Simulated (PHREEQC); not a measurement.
PHREEQC input (ion-association model, phreeqc.dat):

```
SOLUTION 1
  temp 25
  units mol/kgw
  pH 7 charge
  S(6) 0.029
  K 0.058
  B 0.27
END
```

Output:

```
Initial solution 1.

-----------------------------Solution composition------------------------------

	Elements           Molality       Moles

	B                 2.700e-01   2.700e-01
	K                 5.800e-02   5.800e-02
	S(6)              2.900e-02   2.900e-02

----------------------------Description of solution----------------------------

                                       pH  =   5.044      Charge balance
                                       pe  =   4.000
    Specific Conductance (µS/cm,  25°C)  = 6379
                        Density (g/cm³)  =   1.00707
                               Volume (L)  =   1.01458
                        Activity of water  =   0.994
                 Ionic strength (mol/kgw)  =   7.948e-02
                       Mass of water (kg)  =   1.000e+00
                 Total alkalinity (eq/kg)  =  -9.461e-15
                       Temperature (°C)  =  25.00
                  Electrical balance (eq)  =  -1.938e-14
 Percent error, 100*(Cat-|An|)/(Cat+|An|)  =  -0.00
                               Iterations  =   7
                                  Total H  = 1.118224e+02
                                  Total O  = 5.643222e+01

----------------------------Distribution of species----------------------------

                                               Log       Log       Log    mole V
   Species          Molality    Activity  Molality  Activity     Gamma  cm³/mol

   H+              1.083e-05   9.040e-06    -4.965    -5.044    -0.078      0.00
   OH-             1.429e-09   1.113e-09    -8.845    -8.954    -0.109     -3.79
   H2O             5.551e+01   9.940e-01     1.744    -0.003     0.000     18.07
B             2.700e-01
   H3BO3           2.700e-01   2.750e-01    -0.569    -0.561     0.008     39.23
   H2BO3-          2.204e-05   1.750e-05    -4.657    -4.757    -0.100     (0)
H(0)          1.136e-21
   H2              5.680e-22   5.785e-22   -21.246   -21.238     0.008     28.61
K             5.800e-02
   K+              5.424e-02   4.236e-02    -1.266    -1.373    -0.107      9.21
   KSO4-           3.759e-03   3.015e-03    -2.425    -2.521    -0.096     34.34
O(0)          0.000e+00
   O2              0.000e+00   0.000e+00   -49.918   -49.910     0.008     30.40
S(6)          2.900e-02
   SO4-2           2.523e-02   1.013e-02    -1.598    -1.994    -0.396     15.46
   KSO4-           3.759e-03   3.015e-03    -2.425    -2.521    -0.096     34.34
   HSO4-           1.121e-05   8.903e-06    -4.950    -5.050    -0.100     40.51

------------------------------Saturation indices-------------------------------

  Phase               SI** log IAP   log K(298 K,   1 atm)

  H2(g)           -18.14    -21.24   -3.10  H2
  H2O(g)           -1.51     -0.00    1.50  H2O
  O2(g)           -47.02    -49.91   -2.89  O2

**For a gas, SI = log10(fugacity). Fugacity = pressure * phi / 1 atm.
  For ideal gases, phi = 1.
```

Precipitation was switched off in this run. Rows of some solids may be left out of the saturation table. The pe isn't typed and stays at its default of 4, so the indices of metals, sulfur and redox gases mean little.
